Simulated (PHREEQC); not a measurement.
0.033 g of hydrous ferric oxide (600 m²/g; 0.2 weak and 0.005 strong sites per Fe, Dzombak-Morel constants, diffuse double layer) in 1 kg of water with 0.01 mol/kgw of an inert sodium salt and 0.011 mmol/kgw NaAsO2, at 25 °C; the pH is set by adding NaOH or the inert anion's acid. No oxygen is let in. CO2 from the air is kept out. Nothing may precipitate in this run.

The series has 13 steps of pH, from 3 to 11.

All values are PHREEQC results (ion-association model, wateq4f.dat), not measurements.

Question: Near which pH is half of the As sorbed, and on which side is more sorbed?

Answer: Near pH 10.2, with more sorbed at lower pH.

The oxide is taken as insoluble; below pH 4 it would dissolve.
